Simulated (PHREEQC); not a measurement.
PHREEQC input (ion-association model, wateq4f.dat):

```
SOLUTION 1
  temp 50
  units mol/kgw
  pH 7 charge
  N(5) 0.0026
  Ni 0.0013
  Cl 0.056
  K 0.056
  S(6) 0.11
END
```

Output (species under 1e-10 mol/kgw left out):

```
Initial solution 1.

-----------------------------Solution composition------------------------------

	Elements           Molality       Moles

	Cl                5.600e-02   5.600e-02
	K                 5.600e-02   5.600e-02
	N(5)              2.600e-03   2.600e-03
	Ni                1.300e-03   1.300e-03
	S(6)              1.100e-01   1.100e-01

----------------------------Description of solution----------------------------

                                       pH  =   1.001      Charge balance
                                       pe  =   4.000
                        Activity of water  =   0.994
                 Ionic strength (mol/kgw)  =   1.968e-01
                       Mass of water (kg)  =   1.000e+00
                 Total alkalinity (eq/kg)  =  -2.200e-01
                       Temperature (°C)  =  50.00
                  Electrical balance (eq)  =   2.231e-15
 Percent error, 100*(Cat-|An|)/(Cat+|An|)  =   0.00
                               Iterations  =   9
                                  Total H  = 1.112324e+02
                                  Total O  = 5.595402e+01

----------------------------Distribution of species----------------------------

                                               Log       Log       Log    mole V
   Species          Molality    Activity  Molality  Activity     Gamma  cm³/mol

   H+              1.261e-01   9.974e-02    -0.899    -1.001    -0.102      0.00
   H2O             5.551e+01   9.941e-01     1.744    -0.003     0.000     18.23
Cl            5.600e-02
   Cl-             5.595e-02   3.930e-02    -1.252    -1.406    -0.153     (0)
   NiCl+           3.943e-05   2.905e-05    -4.404    -4.537    -0.133     (0)
   NiCl2           3.961e-06   4.145e-06    -5.402    -5.382     0.020     (0)
K             5.600e-02
   K+              5.393e-02   3.788e-02    -1.268    -1.422    -0.153     (0)
   KSO4-           2.075e-03   1.531e-03    -2.683    -2.815    -0.132     (0)
N(5)          2.600e-03
   NO3-            2.600e-03   1.781e-03    -2.585    -2.749    -0.164     (0)
Ni            1.300e-03
   Ni+2            9.992e-04   2.943e-04    -3.000    -3.531    -0.531     (0)
   NiSO4           2.573e-04   2.692e-04    -3.590    -3.570     0.020     (0)
   NiCl+           3.943e-05   2.905e-05    -4.404    -4.537    -0.133     (0)
   NiCl2           3.961e-06   4.145e-06    -5.402    -5.382     0.020     (0)
   Ni(SO4)2-2      1.549e-07   4.561e-08    -6.810    -7.341    -0.531     (0)
S(6)          1.100e-01
   HSO4-           9.390e-02   6.763e-02    -1.027    -1.170    -0.143     (0)
   SO4-2           1.377e-02   3.847e-03    -1.861    -2.415    -0.554     (0)
   KSO4-           2.075e-03   1.531e-03    -2.683    -2.815    -0.132     (0)
   NiSO4           2.573e-04   2.692e-04    -3.590    -3.570     0.020     (0)
   Ni(SO4)2-2      1.549e-07   4.561e-08    -6.810    -7.341    -0.531     (0)

------------------------------Saturation indices-------------------------------

  Phase               SI** log IAP   log K(323 K,   1 atm)

  Bunsenite       -12.63     -1.53   11.09  NiO
  H2(g)           -10.00    -13.25   -3.25  H2
  H2O(g)           -0.92     -0.00    0.91  H2O
  Morenosite       -3.77     -5.96   -2.19  NiSO4:7H2O
  Ni(OH)2         -14.06     -1.53   12.53  Ni(OH)2
  Ni4(OH)6SO4     -42.55    -10.55   32.00  Ni4(OH)6SO4
  O2(g)           -55.41    -58.44   -3.03  O2
  Retgersite       -3.98     -5.96   -1.98  NiSO4:6H2O

**For a gas, SI = log10(fugacity). Fugacity = pressure * phi / 1 atm.
  For ideal gases, phi = 1.
```

Precipitation was switched off in this run. Constants without temperature data keep their 25 °C values here. Rows of some solids may be left out of the saturation table. The pe isn't typed and stays at its default of 4, so the indices of metals, sulfur and redox gases mean little. Solids whose constants lack an enthalpy keep their 25 °C log K in the table.
